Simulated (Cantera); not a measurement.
A freely propagating, adiabatic, planar premixed flame of C2H6 : O2 : N2 = 1 : 3.65 : 13.7 (molar parts), equivalence ratio 0.96, unburnt at 648 K and 6.02 atm; mixture-averaged transport, grid criteria slope 0.08 and curve 0.16, no radiation.

Detailed kinetics in Cantera: GRI-Mech 3.0 (53 species, 325 reactions). Burning velocities carry a grid error of a few per cent, more on coarse grids.

Predict: laminar burning velocity; thermal thickness; peak x(OH); peak x(CO); peak x(C2H2).


```json
{
 "laminar_burning_velocity": "105 cm/s",
 "thermal_thickness": "0.0639 mm",
 "peak x(OH)": "0.00901",
 "peak x(CO)": "0.0553",
 "peak x(C2H2)": "0.00109"
}
```
